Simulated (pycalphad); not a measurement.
CALPHAD calculation (pycalphad, COST 507 light-alloy database (1999)), 1 atm. These are 1990s assessments: newer ones move some temperatures and phases. Amounts are mole fractions of atoms.

Q: Give the equilibrium state of Mg-2.56Cu-1.48Si (at.%) at 600 K.

A: 
```
T = 600.00 K, P = 101325 Pa, N = 1 mol of atoms
G = -24122 J/mol, H = 6290 J/mol, S = 50.69 J/(mol K)  (SER reference)
chemical potentials (J/mol): Mg -22659, Cu -50368, Si -73606
phase             fraction      x(Mg)      x(Cu)      x(Si)
HCP_A3              0.8789     0.9999   5.51e-05    1.5e-08
CUMG2               0.0767     0.6667     0.3333       none
MG2SI               0.0444     0.6667       none     0.3333
```

Q: Give the equilibrium state of Mg-2.56Cu-1.48Si (at.%) at 825 K.

A: 
```
T = 825.00 K, P = 101325 Pa, N = 1 mol of atoms
G = -36798 J/mol, H = 15306 J/mol, S = 63.16 J/(mol K)  (SER reference)
chemical potentials (J/mol): Mg -35263, Cu -69710, Si -79355
phase             fraction      x(Mg)      x(Cu)      x(Si)
HCP_A3              0.7169     0.9997   0.000324   6.02e-06
LIQUID              0.2516     0.8821     0.1008     0.0171
MG2SI               0.0315     0.6667       none     0.3333
```

Database names, with the compositions (at.%) that they take in these runs: MG2SI: Mg 67 Si 33; CUMG2: Mg 67 Cu 33. HCP_A3 is hcp. An entry "none" or "no" means that the model of the phase leaves that element out.
